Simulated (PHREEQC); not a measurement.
0.014 g of hydrous ferric oxide (600 m²/g; 0.2 weak and 0.005 strong sites per Fe, Dzombak-Morel constants, diffuse double layer) in 1 kg of water with 0.001 mol/kgw of an inert sodium salt and 1.6e-06 mol CdCl2 and 1.3e-06 mol BaCl2, at 25 °C; the pH is set by adding NaOH or the inert anion's acid. Oxygen alone is held at its pressure in air (log pO2 = -0.68). The system is closed to CO2. Nothing may precipitate in this run.

Computed with PHREEQC (ion-association model, wateq4f.dat).

```json
[
 {"pH": "4", "Cd sorbed (%)": "0.0", "Ba sorbed (%)": "0.0", "surface charge σ (C/m²)": "0.117", "surface potential ψ (mV)": "210"},
 {"pH": "4.38", "Cd sorbed (%)": "0.0", "Ba sorbed (%)": "0.0", "surface charge σ (C/m²)": "0.086", "surface potential ψ (mV)": "196"},
 {"pH": "4.75", "Cd sorbed (%)": "0.0", "Ba sorbed (%)": "0.0", "surface charge σ (C/m²)": "0.063", "surface potential ψ (mV)": "180"},
 {"pH": "5.12", "Cd sorbed (%)": "0.0", "Ba sorbed (%)": "0.0", "surface charge σ (C/m²)": "0.045", "surface potential ψ (mV)": "?"},
 {"pH": "5.5", "Cd sorbed (%)": "0.2", "Ba sorbed (%)": "0.0", "surface charge σ (C/m²)": "0.031", "surface potential ψ (mV)": "145"},
 {"pH": "5.88", "Cd sorbed (%)": "0.9", "Ba sorbed (%)": "0.0", "surface charge σ (C/m²)": "0.021", "surface potential ψ (mV)": "126"},
 {"pH": "6.25", "Cd sorbed (%)": "4.0", "Ba sorbed (%)": "0.0", "surface charge σ (C/m²)": "0.014", "surface potential ψ (mV)": "106"},
 {"pH": "6.62", "Cd sorbed (%)": "14.2", "Ba sorbed (%)": "0.0", "surface charge σ (C/m²)": "0.010", "surface potential ψ (mV)": "?"},
 {"pH": "7", "Cd sorbed (%)": "32.0", "Ba sorbed (%)": "0.0", "surface charge σ (C/m²)": "0.006", "surface potential ψ (mV)": "66"},
 {"pH": "7.38", "Cd sorbed (%)": "48.4", "Ba sorbed (%)": "0.1", "surface charge σ (C/m²)": "0.004", "surface potential ψ (mV)": "45"},
 {"pH": "7.75", "Cd sorbed (%)": "65.8", "Ba sorbed (%)": "0.1", "surface charge σ (C/m²)": "0.002", "surface potential ψ (mV)": "24"},
 {"pH": "8.12", "Cd sorbed (%)": "86.2", "Ba sorbed (%)": "0.2", "surface charge σ (C/m²)": "0.000", "surface potential ψ (mV)": "4"},
 {"pH": "8.5", "Cd sorbed (%)": "96.7", "Ba sorbed (%)": "1.0", "surface charge σ (C/m²)": "-0.001", "surface potential ψ (mV)": "-17"},
 {"pH": "8.88", "Cd sorbed (%)": "99.3", "Ba sorbed (%)": "4.3", "surface charge σ (C/m²)": "-0.003", "surface potential ψ (mV)": "?"},
 {"pH": "9.25", "Cd sorbed (%)": "?", "Ba sorbed (%)": "14.4", "surface charge σ (C/m²)": "-0.005", "surface potential ψ (mV)": "-59"},
 {"pH": "9.62", "Cd sorbed (%)": "100.0", "Ba sorbed (%)": "33.4", "surface charge σ (C/m²)": "-0.008", "surface potential ψ (mV)": "-78"},
 {"pH": "10", "Cd sorbed (%)": "100.0", "Ba sorbed (%)": "59.8", "surface charge σ (C/m²)": "-0.013", "surface potential ψ (mV)": "-97"}
]
```

**Question.** Fill in the missing entries.

**Answer.** 
- 5.12, surface potential ψ (mV): 164
- 6.62, surface potential ψ (mV): 86
- 8.88, surface potential ψ (mV): -38
- 9.25, Cd sorbed (%): 99.8
